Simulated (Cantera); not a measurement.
Standard-state values (1 bar) from the NASA 1993 polynomials, evaluated with Cantera. Values are per mole of reaction as written; species without (g) are pure solids or liquids, kept so even where they would boil at 1 bar. TiO: taken at fixed stoichiometry.

H2(g) + 2 Ti2O3 → 4 TiO + 2 OH(g)

```
T (K)  ΔH° (kJ)  ΔS° (J/K)  ΔG° (kJ)  log10 K
-----  --------  ---------  --------  -------
998         [?]        [?]       [?]      [?]
1098      922.5      177.0     728.1   -34.64
1198        [?]        [?]       [?]      [?]
1298        [?]        [?]       [?]      [?]
1398        [?]        [?]       [?]      [?]
```

### Question
Complete the blanks.

### Answer

- 998, ΔH° (kJ): 924.7
- 998, ΔS° (J/K): 179.2
- 998, ΔG° (kJ): 745.9
- 998, log10 K: -39.04
- 1198, ΔH° (kJ): 920.8
- 1198, ΔS° (J/K): 175.6
- 1198, ΔG° (kJ): 710.5
- 1198, log10 K: -30.98
- 1298, ΔH° (kJ): 936.5
- 1298, ΔS° (J/K): 188.0
- 1298, ΔG° (kJ): 692.5
- 1298, log10 K: -27.87
- 1398, ΔH° (kJ): 936.1
- 1398, ΔS° (J/K): 187.7
- 1398, ΔG° (kJ): 673.7
- 1398, log10 K: -25.17
